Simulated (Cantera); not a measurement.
A perfectly stirred reactor is fed with 0.361 % C2H6, 2.14 % O2, 97.5 % N2, at 230000 Pa; it is held at 1000 K, and followed from long to short residence time.

Detailed kinetics in Cantera: GRI-Mech 3.0 (53 species, 325 reactions).

One state of this run: x C2H6 = 0.000457; x O2 = 0.0156; x NO = 1.27e-12; x OH = 3.35e-7; x CH2O = 5.87e-5; x HCN = <1e-12; x C2H2 = 1.63e-5. x: mole fraction; the columns are a selection and need not sum to one.

Q: Which value of τ (s) does it belong to?
A) 0.020
B) 1.9
C) 0.12
D) 0.0032

A: C, 0.12
